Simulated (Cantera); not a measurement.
Mixture: C2H4 : O2 : N2 = 1 : 4.23 : 15.9 (molar parts), at 975 Torr, adiabatic and at constant pressure. Ignition delay is the time to a rise of 400 K.

Detailed kinetics in Cantera: GRI-Mech 3.0 (53 species, 325 reactions). GRI-Mech 3.0 was tuned for natural gas; its chemistry of ethylene as a main component is partial and can be far from experiment. Where the delays flatten at high temperature, the 400 K rule measures the pace of heat release, not the induction time.

What does this change do: pressure from 975 Torr to 25500 Torr?


| quantity | before | after |
|---|---|---|
| delay at 1075 K | 14.0 ms | 7.98 ms |
| delay at 1225 K | 0.236 ms | 0.643 ms |
| delay at 1375 K | 54.4 µs | 39.1 µs |
| delay at 1525 K | 25.9 µs | 4.05 µs |
| delay at 1675 K | 15.3 µs | 1.15 µs |
| apparent activation energy between 1600 and 1750 K | 73 kJ/mol | 140 kJ/mol |
The pressure lies above the range GRI-Mech 3.0 was tuned for (to about 10 atm).
